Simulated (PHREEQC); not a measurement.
Part of a PHREEQC output (ion-association model, phreeqc.dat) (species under 1e-09 mol/kgw left out):

```
Initial solution 1.

-----------------------------Solution composition------------------------------

	Elements           Molality       Moles

	F                 1.113e-02   1.113e-02
	Tma               1.300e-04   1.300e-04

----------------------------Description of solution----------------------------

                                       pH  =   2.628      Charge balance
                                       pe  =   4.000
    Specific Conductance (µS/cm,  25°C)  = 968
                        Density (g/cm³)  =   0.99717
                               Volume (L)  =   1.00307
                        Activity of water  =   1.000
                 Ionic strength (mol/kgw)  =   2.611e-03
                       Mass of water (kg)  =   1.000e+00
                 Total alkalinity (eq/kg)  =  -1.100e-02
                       Temperature (°C)  =  25.00
                  Electrical balance (eq)  =  -1.364e-13
 Percent error, 100*(Cat-|An|)/(Cat+|An|)  =  -0.00
                               Iterations  =   7
                                  Total H  = 1.110234e+02
                                  Total O  = 5.550622e+01

----------------------------Distribution of species----------------------------

                                               Log       Log       Log    mole V
   Species          Molality    Activity  Molality  Activity     Gamma  cm³/mol

   H+              2.481e-03   2.355e-03    -2.605    -2.628    -0.023      0.00
   H2O             5.551e+01   9.998e-01     1.744    -0.000     0.000     18.07
F             1.113e-02
   HF              8.437e-03   8.442e-03    -2.074    -2.074     0.000     12.50
   F-              2.529e-03   2.390e-03    -2.597    -2.622    -0.025     -1.30
   HF2-            8.189e-05   7.741e-05    -4.087    -4.111    -0.024     22.08
Tma           1.300e-04
   Tma+            1.300e-04   1.229e-04    -3.886    -3.910    -0.024     (0)

------------------------------Saturation indices-------------------------------

  Phase               SI** log IAP   log K(298 K,   1 atm)

  H2(g)           -13.30    -16.41   -3.10  H2
  H2O(g)           -1.50     -0.00    1.50  H2O
  O2(g)           -56.68    -59.57   -2.89  O2

**For a gas, SI = log10(fugacity). Fugacity = pressure * phi / 1 atm.
  For ideal gases, phi = 1.
```

Q: What share of the F does its main species hold, and what mean charge does dissolved F carry?

A: HF holds 76 % of the F; over all its species the charge per F is -0.23.

No solid was allowed to form. Complexes and solids missing from the database can't appear. (CH3)4N+ isn't in the database: it is added as a free cation with an ion size of 4 Å. Rows of some solids may be left out of the saturation table. The pe isn't typed and stays at its default of 4, so the indices of metals, sulfur and redox gases mean little. The printed conductance leaves out ions that have no diffusion coefficient in the database.
